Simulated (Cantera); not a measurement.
An isothermal, constant-pressure homogeneous reactor starts with 0.501 % C2H4, 1.28 % O2, 98.2 % N2, at 1100 K and 1.88 atm.

Model: GRI-Mech 3.0 (53 species, 325 reactions), integrated in Cantera. GRI-Mech 3.0 was tuned for natural gas; its chemistry of ethylene as a main component is partial and can be far from experiment.

x: mole fraction; the columns are a selection and need not sum to one.

| t (s) | x C2H4 | x O2 | x N2O | x H2O2 | x HCN | x C2H6 |
|---|---|---|---|---|---|---|
| 2.00e-5 | 0.00501 | 0.0128 | <1e-12 | <1e-12 | <1e-12 | <1e-12 |
| 7.19e-5 | 0.00501 | 0.0128 | <1e-12 | <1e-12 | <1e-12 | <1e-12 |
| 0.000258 | 0.00501 | 0.0128 | <1e-12 | <1e-12 | <1e-12 | <1e-12 |
| 0.000928 | 0.00501 | 0.0128 | <1e-12 | <1e-12 | <1e-12 | <1e-12 |
| 0.00334 | 0.00501 | 0.0128 | <1e-12 | <1e-12 | <1e-12 | <1e-12 |
| 0.0120 | 0.00501 | 0.0128 | <1e-12 | 1.80e-11 | <1e-12 | 8.40e-12 |
| 0.0431 | 7.36e-5 | 0.00336 | [?] | 2.43e-7 | 2.42e-9 | 8.79e-6 |
| 0.155 | 5.54e-12 | 9.13e-8 | [?] | 3.29e-11 | 4.02e-9 | 2.86e-12 |
| 0.557 | 3.45e-11 | 4.64e-9 | [?] | <1e-12 | 4.03e-9 | 4.89e-12 |
| 2.00 | 4.12e-11 | 9.36e-10 | [?] | <1e-12 | 4.03e-9 | 1.98e-12 |

Some entries are withheld; supply them.


- 0.0431, x N2O: 1.40e-8
- 0.155, x N2O: 4.49e-9
- 0.557, x N2O: 1.53e-9
- 2.00, x N2O: 1.14e-9
